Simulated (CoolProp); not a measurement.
A single-stage vapour-compression cycle with the fluid: evaporating at 246.15 K (dew point), condensing at 293.15 K (bubble point), superheat 10 K, subcooling 5 K, compressor efficiency 0.7, no pressure losses. The same conditions are run with several fluids, on thermodynamics alone (safety and materials aside).

Values from CoolProp's reference Helmholtz-energy equation of state of each fluid (R143a: Lemmon and Jacobsen 2000; R1234yf: Lemmon 2022; R507A: Lemmon 2003; hydrogen chloride: Thol 2018; R115: Lemmon 2016; dimethyl ether: Wu 2011). Blends and air are pseudo-pure fits.

```json
[
 {"fluid": "R143a", "cooling COP": "2.97", "pressure ratio": "4.57", "discharge temperature (K)": "(withheld)", "refrigerating effect (kJ/kg)": "(withheld)", "volumetric capacity (kJ/m³)": "1640"},
 {"fluid": "R1234yf", "cooling COP": "3.04", "pressure ratio": "5.25", "discharge temperature (K)": "314.6", "refrigerating effect (kJ/kg)": "134", "volumetric capacity (kJ/m³)": "844"},
 {"fluid": "R507A", "cooling COP": "2.94", "pressure ratio": "4.67", "discharge temperature (K)": "321.7", "refrigerating effect (kJ/kg)": "135", "volumetric capacity (kJ/m³)": "1620"},
 {"fluid": "hydrogen chloride", "cooling COP": "(withheld)", "pressure ratio": "3.56", "discharge temperature (K)": "399.8", "refrigerating effect (kJ/kg)": "295", "volumetric capacity (kJ/m³)": "(withheld)"},
 {"fluid": "R115", "cooling COP": "2.91", "pressure ratio": "4.66", "discharge temperature (K)": "307.0", "refrigerating effect (kJ/kg)": "(withheld)", "volumetric capacity (kJ/m³)": "(withheld)"},
 {"fluid": "dimethyl ether", "cooling COP": "3.17", "pressure ratio": "(withheld)", "discharge temperature (K)": "345.3", "refrigerating effect (kJ/kg)": "(withheld)", "volumetric capacity (kJ/m³)": "788"}
]
```

### Question
What belongs in the gaps?

### Answer

- R143a, discharge temperature (K): 325.6
- R143a, refrigerating effect (kJ/kg): 159
- hydrogen chloride, cooling COP: 2.68
- hydrogen chloride, volumetric capacity (kJ/m³): 6890
- R115, refrigerating effect (kJ/kg): 85.0
- R115, volumetric capacity (kJ/m³): 1100
- dimethyl ether, pressure ratio: 5.54
- dimethyl ether, refrigerating effect (kJ/kg): 385
